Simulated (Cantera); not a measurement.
## Thermodynamics of titanium nitride, carbide and oxide coatings, feed Ti(OiPr)4 + H2O + N2

A closed system holds: 1 mol Ti(OiPr)4, 3.1 mol H2O, 63 mol N2, at 2173.15 K and 0.120 bar.

These are equilibrium values from Cantera (NASA tables, ideal gas, pure condensed phases), not measurements of a reactor. Candidate condensed phases: C, C6H6, C7H8, C8H18, H2O, Ti, TiC, TiN, TiO, TiO2, Ti2O3, Ti3O5, Ti4O7; 139 gas species. The feed counts by its element totals alone. TiC: taken at fixed stoichiometry. Rates play no part.

| Item | Value |
|---|---|
| x(N2) | 0.715 |
| x(H2) | 0.187 |
| x(CO) | 0.0812 |
| x(HCN) | 0.0101 |
| x(H) | 0.00602 |
| x(HNC) | 0.000764 |
| x(C2H2 (acetylene)) | 0.000412 |
| x(CN) | 1.10e-5 |
| x(C2N2) | 5.81e-6 |
| n(C(graphite)) | 2.88 mol |
| n(TiC(s)) | 1.000 mol |
| gas amount | 87.46 mol |
| log10 activity of Ti(l) (absent) | -3.68 |
| log10 activity of Ti2O3(l) (absent) | -12.36 |
| log10 activity of Ti3O5(l) (absent) | -20.37 |
